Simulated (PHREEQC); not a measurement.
Na2CO3 is added in steps, without added water, to 1 kg of water holding 3.1 mmol/kgw HF, 6.5 mmol/kgw NaF and 0.06 mmol/kgw (NH4)2SiF6, at 41 °C. Oxygen is held at 0.21 atm. The system is closed to CO2. Only these solids could form: SiO2(a), Nahcolite, Natron.

Base run: PHREEQC, ion-association model, wateq4f.dat. Each further column changes one thing. The table gives CO3-2 (mol/kgw).

```json
[
 {"Na2CO3 added (mol)": "0", "base": "0", "NaF replaced by (CH3)4NF at the same molality": "0", "(NH4)2SiF6 left out": "0", "NaF from 0.0065 to 0.0013 mol/kgw": "0", "no solid may form": "0"},
 {"Na2CO3 added (mol)": "0.001", "base": "9.65e-12", "NaF replaced by (CH3)4NF at the same molality": "9.71e-12", "(NH4)2SiF6 left out": "1.07e-11", "NaF from 0.0065 to 0.0013 mol/kgw": "1.52e-12", "no solid may form": "9.65e-12"},
 {"Na2CO3 added (mol)": "0.002", "base": "5.15e-8", "NaF replaced by (CH3)4NF at the same molality": "5.18e-8", "(NH4)2SiF6 left out": "1.12e-7", "NaF from 0.0065 to 0.0013 mol/kgw": "4.72e-8", "no solid may form": "5.15e-8"},
 {"Na2CO3 added (mol)": "0.003", "base": "3.02e-6", "NaF replaced by (CH3)4NF at the same molality": "3.04e-6", "(NH4)2SiF6 left out": "1.06e-5", "NaF from 0.0065 to 0.0013 mol/kgw": "2.90e-6", "no solid may form": "3.02e-6"},
 {"Na2CO3 added (mol)": "0.004", "base": "0.000389", "NaF replaced by (CH3)4NF at the same molality": "0.000433", "(NH4)2SiF6 left out": "0.000612", "NaF from 0.0065 to 0.0013 mol/kgw": "0.000414", "no solid may form": "0.000389"},
 {"Na2CO3 added (mol)": "0.005", "base": "0.00103", "NaF replaced by (CH3)4NF at the same molality": "0.00114", "(NH4)2SiF6 left out": "0.00127", "NaF from 0.0065 to 0.0013 mol/kgw": "0.00110", "no solid may form": "0.00103"},
 {"Na2CO3 added (mol)": "0.006", "base": "0.00166", "NaF replaced by (CH3)4NF at the same molality": "0.00184", "(NH4)2SiF6 left out": "0.00190", "NaF from 0.0065 to 0.0013 mol/kgw": "0.00177", "no solid may form": "0.00166"},
 {"Na2CO3 added (mol)": "0.007", "base": "0.00228", "NaF replaced by (CH3)4NF at the same molality": "0.00251", "(NH4)2SiF6 left out": "0.00251", "NaF from 0.0065 to 0.0013 mol/kgw": "0.00242", "no solid may form": "0.00228"},
 {"Na2CO3 added (mol)": "0.008", "base": "0.00288", "NaF replaced by (CH3)4NF at the same molality": "0.00316", "(NH4)2SiF6 left out": "0.00311", "NaF from 0.0065 to 0.0013 mol/kgw": "0.00305", "no solid may form": "0.00288"},
 {"Na2CO3 added (mol)": "0.009", "base": "0.00346", "NaF replaced by (CH3)4NF at the same molality": "0.00378", "(NH4)2SiF6 left out": "0.00369", "NaF from 0.0065 to 0.0013 mol/kgw": "0.00366", "no solid may form": "0.00346"},
 {"Na2CO3 added (mol)": "0.01", "base": "0.00403", "NaF replaced by (CH3)4NF at the same molality": "0.00439", "(NH4)2SiF6 left out": "0.00426", "NaF from 0.0065 to 0.0013 mol/kgw": "0.00425", "no solid may form": "0.00403"}
]
```

Constants without temperature data keep their 25 °C values here. SiF6-2 is the database's only silicon fluoride. (CH3)4N+ isn't in the database: it is added as a free cation with an ion size of 4 Å. Solids allowed in the column '(NH4)2SiF6 left out': Nahcolite, Natron.
